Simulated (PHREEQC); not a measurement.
PHREEQC input (ion-association model, phreeqc.dat):

```
SOLUTION 1
  temp 20
  units mol/kgw
  pH 7 charge
  C(4) 0.0017
  Na 0.0017
  F 6.6e-05
  K 3.3e-05
END
```

Output:

```
Initial solution 1.

-----------------------------Solution composition------------------------------

	Elements           Molality       Moles

	C(4)              1.700e-03   1.700e-03
	F                 6.600e-05   6.600e-05
	K                 3.300e-05   3.300e-05
	Na                1.700e-03   1.700e-03

----------------------------Description of solution----------------------------

                                       pH  =   7.965      Charge balance
                                       pe  =   4.000
    Specific Conductance (µS/cm,  20°C)  = 142
                        Density (g/cm³)  =   0.99831
                               Volume (L)  =   1.00184
                        Activity of water  =   1.000
                 Ionic strength (mol/kgw)  =   1.739e-03
                       Mass of water (kg)  =   1.000e+00
                 Total alkalinity (eq/kg)  =   1.667e-03
                       Total CO2 (mol/kg)  =   1.700e-03
                       Temperature (°C)  =  20.00
                  Electrical balance (eq)  =   1.547e-15
 Percent error, 100*(Cat-|An|)/(Cat+|An|)  =   0.00
                               Iterations  =   6
                                  Total H  = 1.110141e+02
                                  Total O  = 5.551128e+01

----------------------------Distribution of species----------------------------

                                               Log       Log       Log    mole V
   Species          Molality    Activity  Molality  Activity     Gamma  cm³/mol

   OH-             6.618e-07   6.318e-07    -6.179    -6.199    -0.020     -4.32
   H+              1.131e-08   1.083e-08    -7.946    -7.965    -0.019      0.00
   H2O             5.551e+01   9.999e-01     1.744    -0.000     0.000     18.05
C(4)          1.700e-03
   HCO3-           1.650e-03   1.577e-03    -2.783    -2.802    -0.020     24.29
   CO2             4.115e-05   4.116e-05    -4.386    -4.386     0.000     34.19
   CO3-2           7.345e-06   6.130e-06    -5.134    -5.213    -0.079     -5.70
   NaHCO3          1.480e-06   1.481e-06    -5.830    -5.830     0.000      1.80
   NaCO3-          1.501e-07   1.433e-07    -6.824    -6.844    -0.020     -1.53
   (CO2)2          2.623e-11   2.624e-11   -10.581   -10.581     0.000     68.37
F             6.600e-05
   F-              6.594e-05   6.295e-05    -4.181    -4.201    -0.020     -1.38
   NaF             5.875e-08   5.878e-08    -7.231    -7.231     0.000      7.06
   HF              9.353e-10   9.357e-10    -9.029    -9.029     0.000     12.26
   HF2-            2.269e-13   2.167e-13   -12.644   -12.664    -0.020     21.82
H(0)          1.747e-27
   H2              8.737e-28   8.741e-28   -27.059   -27.058     0.000     28.61
K             3.300e-05
   K+              3.300e-05   3.151e-05    -4.481    -4.502    -0.020      8.84
Na            1.700e-03
   Na+             1.698e-03   1.623e-03    -2.770    -2.790    -0.020     -1.75
   NaHCO3          1.480e-06   1.481e-06    -5.830    -5.830     0.000      1.80
   NaCO3-          1.501e-07   1.433e-07    -6.824    -6.844    -0.020     -1.53
   NaF             5.875e-08   5.878e-08    -7.231    -7.231     0.000      7.06
   NaOH            1.025e-19   1.025e-19   -18.989   -18.989     0.000     (0)
O(0)          2.492e-40
   O2              1.246e-40   1.247e-40   -39.904   -39.904     0.000     29.98

------------------------------Saturation indices-------------------------------

  Phase               SI** log IAP   log K(293 K,   1 atm)

  CO2(g)           -2.98     -4.39   -1.41  CO2
  H2(g)           -23.97    -27.06   -3.09  H2
  H2O(g)           -1.63     -0.00    1.63  H2O
  O2(g)           -37.05    -39.90   -2.85  O2

**For a gas, SI = log10(fugacity). Fugacity = pressure * phi / 1 atm.
  For ideal gases, phi = 1.
```

No solid was allowed to form. Complexes and solids missing from the database can't appear. Rows of some solids may be left out of the saturation table. The pe isn't typed and stays at its default of 4, so the indices of metals, sulfur and redox gases mean little.
